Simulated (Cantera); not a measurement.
Feed: 1 mol acetone, 0.027 mol O2, 0.69 mol N2, equilibrated at 523.15 K and 55.0 bar.

These are equilibrium values from Cantera (NASA tables, ideal gas, pure condensed phases), not measurements of a reactor. Candidate condensed phases: C, C6H6, C7H8, C8H18, H2O; 136 gas species. The feed counts by its element totals alone. The ideal-gas law is rough above about 30 bar. Equilibrium is a limit: real reactors are often held back by kinetics, nucleation or transport.

Base state: CH4 0.382, H2O 0.335, N2 0.253, CO2 0.0262, H2 0.00256, NH3 0.000669 (mole fractions); condensed: C(graphite).

Question: What changes in the equilibrium state with this change: pressure from 55.0 bar to 9.30 mbar?

Answer: 
```json
[
 {"species": "H2O", "before": "0.335", "after": "0.298"},
 {"species": "CH4", "before": "0.382", "after": "0.274"},
 {"species": "N2", "before": "0.253", "after": "0.233"},
 {"species": "H2", "before": "0.00256", "after": "0.167"},
 {"species": "CO2", "before": "0.0262", "after": "0.0289"},
 {"species": "CO", "before": "2.23e-6", "after": "0.000180"},
 {"species": "NH3", "before": "0.000669", "after": "5.69e-5"},
 {"species": "C(graphite), mol", "before": "1.89", "after": "2.10"}
]
```

Question: What changes in the equilibrium state with this change: pressure from 55.0 bar to 23.0 Pa?

Answer: 
```json
[
 {"species": "H2", "before": "0.00256", "after": "0.509"},
 {"species": "N2", "before": "0.253", "after": "0.189"},
 {"species": "H2O", "before": "0.335", "after": "0.188"},
 {"species": "CH4", "before": "0.382", "after": "0.0630"},
 {"species": "CO2", "before": "0.0262", "after": "0.0499"},
 {"species": "CO", "before": "2.23e-6", "after": "0.00151"},
 {"species": "NH3", "before": "0.000669", "after": "6.76e-6"},
 {"species": "C(graphite), mol", "before": "1.89", "after": "2.58"}
]
```
